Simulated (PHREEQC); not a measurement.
PHREEQC input (ion-association model, wateq4f.dat):

```
SOLUTION 1
  temp 25
  units mol/kgw
  pH 7 charge
  N(5) 0.253
  S(6) 0.0139
  Cu(2) 0.0098
  Mn(2) 0.0041
  Ag 0.063
END
```

Output (species under 1e-10 mol/kgw left out):

```
Initial solution 1.

-----------------------------Solution composition------------------------------

	Elements           Molality       Moles

	Ag                6.300e-02   6.300e-02
	Cu(2)             9.800e-03   9.800e-03
	Mn(2)             4.100e-03   4.100e-03
	N(5)              2.530e-01   2.530e-01
	S(6)              1.390e-02   1.390e-02

----------------------------Description of solution----------------------------

                                       pH  =   0.852      Charge balance
                                       pe  =   4.000
                        Activity of water  =   0.991
                 Ionic strength (mol/kgw)  =   2.805e-01
                       Mass of water (kg)  =   1.000e+00
                 Total alkalinity (eq/kg)  =  -1.900e-01
                       Temperature (°C)  =  25.00
                  Electrical balance (eq)  =  -1.882e-16
 Percent error, 100*(Cat-|An|)/(Cat+|An|)  =  -0.00
                               Iterations  =   8
                                  Total H  = 1.112024e+02
                                  Total O  = 5.632082e+01

----------------------------Distribution of species----------------------------

                                               Log       Log       Log    mole V
   Species          Molality    Activity  Molality  Activity     Gamma  cm³/mol

   H+              1.793e-01   1.407e-01    -0.746    -0.852    -0.105      0.00
   H2O             5.551e+01   9.912e-01     1.744    -0.004     0.000     18.07
Ag            6.300e-02
   Ag+             5.892e-02   4.331e-02    -1.230    -1.363    -0.134     (0)
   AgNO3           3.450e-03   3.680e-03    -2.462    -2.434     0.028     (0)
   AgSO4-          6.349e-04   4.667e-04    -3.197    -3.331    -0.134     (0)
Cu(2)         9.800e-03
   Cu+2            9.502e-03   2.813e-03    -2.022    -2.551    -0.529     (0)
   CuSO4           2.976e-04   3.175e-04    -3.526    -3.498     0.028     (0)
   CuOH+           2.860e-10   1.982e-10    -9.544    -9.703    -0.159     (0)
Mn(2)         4.100e-03
   Mn+2            3.877e-03   1.148e-03    -2.412    -2.940    -0.529     (0)
   Mn(NO3)2        1.176e-04   1.254e-04    -3.930    -3.902     0.028     (0)
   MnSO4           1.057e-04   1.128e-04    -3.976    -3.948     0.028     (0)
N(5)          2.530e-01
   NO3-            2.493e-01   1.657e-01    -0.603    -0.781    -0.177     (0)
   AgNO3           3.450e-03   3.680e-03    -2.462    -2.434     0.028     (0)
   Mn(NO3)2        1.176e-04   1.254e-04    -3.930    -3.902     0.028     (0)
S(6)          1.390e-02
   HSO4-           1.072e-02   7.560e-03    -1.970    -2.121    -0.152     (0)
   SO4-2           2.146e-03   5.527e-04    -2.668    -3.258    -0.589     (0)
   AgSO4-          6.349e-04   4.667e-04    -3.197    -3.331    -0.134     (0)
   CuSO4           2.976e-04   3.175e-04    -3.526    -3.498     0.028     (0)
   MnSO4           1.057e-04   1.128e-04    -3.976    -3.948     0.028     (0)

------------------------------Saturation indices-------------------------------

  Phase               SI** log IAP   log K(298 K,   1 atm)

  Ag2O            -13.61     -1.03   12.58  Ag2O
  AgMetal           8.15     -5.36  -13.51  Ag
  Antlerite       -15.81     -7.52    8.29  Cu3(OH)4SO4
  Birnessite      -35.14      8.46   43.60  MnO2
  Brochantite     -23.71     -8.37   15.34  Cu4(OH)6SO4
  Chalcanthite     -3.19     -5.83   -2.64  CuSO4:5H2O
  Cu(OH)2          -9.50     -0.86    8.64  Cu(OH)2
  Cu2(OH)3NO3     -12.58     -3.34    9.24  Cu2(OH)3NO3
  CuOCuSO4        -18.19     -6.66   11.53  CuO:CuSO4
  CuSO4            -8.82     -5.81    3.01  CuSO4
  H2(g)            -9.70    -12.85   -3.15  H2
  H2O(g)           -1.51     -0.00    1.51  H2O
  Hausmannite     -55.05      5.98   61.03  Mn3O4
  Langite         -25.17     -8.38   16.79  Cu4(OH)6SO4:H2O
  Manganite       -21.73      3.61   25.34  MnOOH
  MnSO4            -8.87     -6.20    2.67  MnSO4
  Nsutite         -34.10      8.46   42.56  MnO2
  O2(g)           -63.79    -66.68   -2.89  O2
  Pyrochroite     -16.44     -1.24   15.20  Mn(OH)2
  Pyrolusite      -32.92      8.46   41.38  MnO2
  Tenorite         -8.47     -0.85    7.62  CuO

**For a gas, SI = log10(fugacity). Fugacity = pressure * phi / 1 atm.
  For ideal gases, phi = 1.
```

Precipitation was switched off in this run. Rows of some solids may be left out of the saturation table. The pe isn't typed and stays at its default of 4, so the indices of metals, sulfur and redox gases mean little.
